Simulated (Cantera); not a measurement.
**Thermodynamics of titanium nitride, carbide and oxide coatings, feed Ti + C3H8 + N2**

Charge: 1 mol Ti, 2.6 mol C3H8, 32 mol N2, equilibrated at 100 Torr.

Cantera equilibrium calculation (NASA polynomials, part measured and part estimated; ideal gas, pure solids and liquids). Candidate condensed phases: C, C6H6, C7H8, C8H18, Ti, TiC, TiN; 93 gas species. TiN, TiC: taken at fixed stoichiometry. Condensed phases not in the tables: solid solutions among these carbides, nitrides and lower oxides. Rates play no part.

```tsv
T (°C)	log p N2	log p H2	log p HCN	log p CH4	log p H	log p HNC	log p C2H2 (acetylene)	n C(graphite)	n TiN(s)	n TiC(s)
752	-1.00	-1.48	-6.36	-4.10	-9.10	-9.11	-10.14	7.77	1.00	0
852	-1.00	-1.48	-5.75	-4.50	-8.09	-8.23	-9.12	7.79	1.00	0
952	-1.00	-1.48	-5.25	-4.84	-7.25	-7.50	-8.27	7.79	1.00	0
1052	-1.00	-1.48	-4.82	-5.13	-6.53	-6.88	-7.55	7.79	1.00	0
1152	-1.00	-1.48	-4.46	-5.39	-5.91	-6.34	-6.93	7.79	1.00	0
1252	-1.00	-1.48	-4.14	-5.60	-5.37	-5.88	-6.40	7.78	1.00	0
1352	-1.00	-1.48	-3.86	-5.80	-4.89	-5.47	-5.93	7.75	1.00	0
1452	-1.00	-1.49	-3.62	-5.98	-4.47	-5.12	-5.52	6.72	0	1.00
1552	-1.00	-1.49	-3.40	-6.13	-4.10	-4.80	-5.16	6.66	0	1.00
```
log p: log10 of the partial pressure in bar; n: condensed amount in mol.

From 752 °C to 1352 °C the condensed part is C(graphite) + TiN(s). From 1452 °C to 1552 °C the condensed part is C(graphite) + TiC(s).
